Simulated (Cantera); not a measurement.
## Ignition delay

Mixture: C₂H₄ : O₂ : N₂ = 1 : 2.31 : 8.68 (molar parts), equivalence ratio 1.3, at 15.0 bar, adiabatic and at constant pressure. Ignition delay is the time to a rise of 400 K.

Detailed kinetics in Cantera: GRI-Mech 3.0 (53 species, 325 reactions). GRI-Mech 3.0 was tuned for natural gas; its chemistry of ethylene as a main component is partial and can be far from experiment. The pressure lies above the range GRI-Mech 3.0 was tuned for (to about 10 atm).

```json
[
 {"T0 (K)": "1225", "delay (ms)": "0.560"},
 {"T0 (K)": "1275", "delay (ms)": "0.181"},
 {"T0 (K)": "1325", "delay (ms)": "0.0643"},
 {"T0 (K)": "1375", "delay (ms)": "0.0251"},
 {"T0 (K)": "1425", "delay (ms)": "0.0110"},
 {"T0 (K)": "1475", "delay (ms)": "0.00581"},
 {"T0 (K)": "1525", "delay (ms)": "0.00363"}
]
```

```json
{
 "apparent activation energy between 1425 and 1525 K": "200 kJ/mol"
}
```
